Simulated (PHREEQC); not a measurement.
## Geothermal or formation water

Synthetic water in mg/kgw, 95 °C, pH 6.42, pe -2:

| constituent | mg/kgw |
|---|---|
| Na | 5740 |
| K | 763 |
| Ca | 273 |
| Mg | 981 |
| Cl | 11800 |
| S(6) as SO4 | 1480 |
| Alkalinity as HCO3 | 34.8 |
| Mn(2) | 21.1 |

Valence states are taken as typed.

The numbers come from PHREEQC with the ion-association model, phreeqc.dat.

Problem. Give the saturation index SI = log(IAP/K) of Sylvite (KCl), Gypsum (CaSO4:2H2O), before anything precipitates. Which could form?

Solution. Sylvite -3.79; Gypsum -1.03. All of them are undersaturated. (pH 6.42.)

Constants without temperature data keep their 25 °C values here.

A positive SI says that a solid can form, not how fast.
